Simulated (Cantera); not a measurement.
A perfectly stirred reactor is fed with C₂H₄ : O₂ : N₂ = 1 : 4.05 : 15.2 (molar parts), at 0.220 bar; it is adiabatic with a 723 K inlet, and is followed from long to short residence time, starting on the burning branch (τ in s: 0.039, 0.018, 0.0083, 0.0038, 0.0017, 0.0008, 0.00037, 0.00017, 7.8e-05, 3.6e-05, 1.6e-05, 7.5e-06, 3.5e-06).

Cantera simulation using GRI-Mech 3.0 (53 species, 325 reactions); the numbers are that mechanism's predictions, not measurements. GRI-Mech 3.0 was tuned for natural gas; its chemistry of ethylene as a main component is partial and can be far from experiment.

Question: Predict: blow-out, bracketed by the residence times tried; x(C₂H₄) at τ = 39.0 ms; x(O₂) at τ = 39.0 ms; x(N₂O) at τ = 39.0 ms; x(H) at τ = 39.0 ms; x(CH₂O) at τ = 39.0 ms; x(C₂H₄) at τ = 0.370 ms; x(O₂) at τ = 0.370 ms; x(N₂O) at τ = 0.370 ms; x(H) at τ = 0.370 ms; x(CH₂O) at τ = 0.370 ms.

Answer: 
```json
{
  "blow_out_bracketed_by_the_residence_times_tried": "burning at 0.170 ms, out at 78.0 µs",
  "x(C₂H₄) at τ = 39.0 ms": "3.66e-6",
  "x(O₂) at τ = 39.0 ms": "0.0562",
  "x(N₂O) at τ = 39.0 ms": "1.00e-7",
  "x(H) at τ = 39.0 ms": "0.00268",
  "x(CH₂O) at τ = 39.0 ms": "4.86e-7",
  "x(C₂H₄) at τ = 0.370 ms": "0.000225",
  "x(O₂) at τ = 0.370 ms": "0.0689",
  "x(N₂O) at τ = 0.370 ms": "4.07e-8",
  "x(H) at τ = 0.370 ms": "0.0137",
  "x(CH₂O) at τ = 0.370 ms": "2.75e-5"
}
```
